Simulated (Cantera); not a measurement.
Input: 1 mol TiO2, 11 mol CO, 0.26 mol N2, equilibrated at 2575 K and 0.00170 bar.

Method: chemical equilibrium by Gibbs-energy minimisation in Cantera with the NASA 1993 tables (ideal gas, pure condensed phases). Candidate condensed phases: C, Ti, TiC, TiN, TiO, TiO2, Ti2O3, Ti3O5, Ti4O7; 27 gas species. Rates play no part.

Base state: CO 0.871, TiO2 0.0529, TiO 0.0276, N2 0.0208, CO2 0.0150, O 0.0114, O2 0.000515, NO 0.000210 (mole fractions); condensed: gas only.

Question: What changes in the equilibrium state with this change: CO from 11 to 1.6 mol?

Answer: 
```tsv
species	before	after
CO	0.871	0.670
N2	0.0208	0.115
TiO2	0.0529	0.110
O	0.0114	0.0403
CO2	0.0150	0.0409
TiO	0.0276	0.0162
O2	0.000515	0.00643
NO	0.000210	0.00174
Ti	5.37e-5	8.91e-6
Ti4O7(l), mol	0	0.179
```
Condensed phases not in the tables: Magnéli phases beyond Ti4O7.

Question: What changes in the equilibrium state with this change: CO from 11 to 2.4 mol?

Answer: 
```tsv
species	before	after
CO	0.871	0.730
TiO2	0.0529	0.101
N2	0.0208	0.0820
O	0.0114	0.0293
CO2	0.0150	0.0324
TiO	0.0276	0.0206
O2	0.000515	0.00339
NO	0.000210	0.00107
Ti	5.37e-5	1.56e-5
Ti4O7(l), mol	0	0.154
```
Condensed phases not in the tables: Magnéli phases beyond Ti4O7.
